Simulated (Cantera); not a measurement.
Input (Python, Cantera) and output of one run.

```python
import numpy as np
import cantera as ct

gas_names = """
    C CF CF2 CF3 CF4 CH CHF3 CH2 CH2F2 CH3 CH3F CH4 C2 C2F2 C2F4 C2H C2HF C2H2,acetylene C2H2,vinylidene
    C2H3,vinyl C2H4 C2H5 C2H6 C3 C3H3,propargyl C3H4,allene C3H4,propyne C3H4,cyclo- C3H5,allyl
    C3H6,propylene C3H6,cyclo- C3H7,n-propyl C3H7,i-propyl C3H8 C4 C4H2 C4H4,1,3-cyclo- C4H6,butadiene
    C4H6,2-butyne C4H6,cyclo- C4H8,1-butene C4H8,cis2-buten C4H8,tr2-butene C4H8,isobutene C4H8,cyclo-
    C4H9,n-butyl C4H9,i-butyl C4H9,s-butyl C4H9,t-butyl C4H10,isobutane C4H10,n-butane C5 C5H6,1,3cyclo-
    C5H8,cyclo- C5H10,1-pentene C5H10,cyclo- C5H11,pentyl C5H11,t-pentyl C5H12,n-pentane C5H12,i-pentane
    CH3C(CH3)2CH3 C6H2 C6H5,phenyl C6H6 C6H10,cyclo- C6H12,1-hexene C6H12,cyclo- C6H13,n-hexyl
    C7H7,benzyl C7H8 C7H14,1-heptene C7H15,n-heptyl C7H16,n-heptane C8H8,styrene C8H10,ethylbenz
    C8H16,1-octene C8H17,n-octyl C8H18,isooctane C8H18,n-octane C9H19,n-nonyl C10H8,naphthale
    C10H21,n-decyl C12H9,o-bipheny C12H10,bipheny F F2 H HF H2 H2F2 H3F3 H4F4 H5F5 H6F6 H7F7
""".split()
cond_names = """
    C(gr) C6H6(L) C7H8(L) C8H18(L),n-octa
""".split()


def load(file, names, dense=False):
    # The tables refer to 1 bar. Condensed volumes are neglected.
    table = {s.name: s for s in ct.Species.list_from_file(file)}
    out = []
    for n in names:
        d = dict(table[n].input_data)
        d["thermo"] = dict(d["thermo"], **{"reference-pressure": 1e5})
        if dense:
            d["equation-of-state"] = {"model": "constant-volume", "density": "1e6 g/cm^3"}
        out.append(ct.Species.from_dict(d))
    return out


gas = ct.Solution(thermo="ideal-gas", species=load("nasa_gas.yaml", gas_names))
cond = {s.name: ct.Solution(thermo="fixed-stoichiometry", species=[s], name=s.name)
        for s in load("nasa_condensed.yaml", cond_names, dense=True)}
atoms = {
    'CF4': {'C': 1, 'F': 4},
    'CH4': {'C': 1, 'H': 4},
    'F2': {'F': 2},
}
top_T = {'C(gr)': 4500}  # K; cautious upper limits of use, not melting points


def equilibrate(T, P, feed):
    n = {}
    for name, mol in feed.items():
        for a, k in atoms[name].items():
            n[a] = n.get(a, 0.0) + k * mol
    gas.TPX = T, P, n
    mass = sum(n.values()) * gas.mean_molecular_weight
    gas.equilibrate("TP")
    valid = [c for c in cond.values() if c.min_temp <= T <= top_T.get(c.name, c.max_temp)]
    mix = ct.Mixture([(gas, mass / gas.mean_molecular_weight)] + [(c, 0.0) for c in valid])
    mix.T, mix.P = T, P
    mix.equilibrate("TP", solver="vcs", rtol=1e-11, max_steps=5000)
    return mix


results = []
feed = {'CF4': 1, 'CH4': 0.016, 'F2': 2.6}  # mol
P = 69  # Pa
for T in [1850, 2000, 2150, 2300, 2450, 2600, 2750, 2900]:
    mix = equilibrate(T, P, feed)
    results.append((T, P, feed, dict(zip(mix.species_names, mix.species_moles))))

top = {s: max(r[3][s] / sum(r[3][g] for g in gas_names) for r in results) for s in gas_names}
cols = sorted((s for s in top if top[s] > 1e-05), key=lambda s: -top[s])[:9]
seen = [c for c in cond_names if any(r[3].get(c, 0) > 1e-12 for r in results)]
print("log10 of partial pressures in bar; condensed amounts in mol")
print(f"{'T/K':>10s}" + "".join(f"{s[:9]:>10s}" for s in cols + seen))
for T, P, feed, n in results:
    ng = sum(n[g] for g in gas_names)
    print(f"{T:10.4g}" + "".join(f"{np.log10(max(n[s] / ng * P / 1e5, 1e-99)):10.3f}" for s in cols)
          + "".join(f"{n.get(c, 0):10.4g}" for c in seen))
```

It prints:

```
log10 of partial pressures in bar; condensed amounts in mol
       T/K         F       CF4       CF2        CF        C3         C        HF        C2       CF3     C(gr)
      1850    -3.245    -3.944    -7.228   -11.364   -28.607   -17.472    -5.144   -24.251    -7.331         0
      2000    -3.244    -3.971    -5.330    -8.361   -18.910   -13.301    -5.150   -17.198    -6.211         0
      2150    -3.229    -4.493    -4.226    -6.319   -12.231   -10.266    -5.229   -12.239    -5.761         0
      2300    -3.223    -5.795    -4.102    -5.372    -8.890    -8.449    -5.268    -9.570    -6.212         0
      2450    -3.217    -7.164    -4.222    -4.771    -6.649    -7.083    -5.283    -7.688    -6.836   0.06051
      2600    -3.200    -8.659    -4.636    -4.558    -5.655    -6.205    -5.309    -6.682    -7.684    0.2574
      2750    -3.201   -10.138    -5.122    -4.469    -5.025    -5.507    -5.335    -5.955    -8.571         0
      2900    -3.198   -11.622    -5.725    -4.561    -4.984    -5.055    -5.376    -5.653    -9.529         0
```

These are equilibrium values from Cantera (NASA tables, ideal gas, pure condensed phases), not measurements of a reactor. Gases not in the tables: C2F6 and larger saturated fluorocarbons.
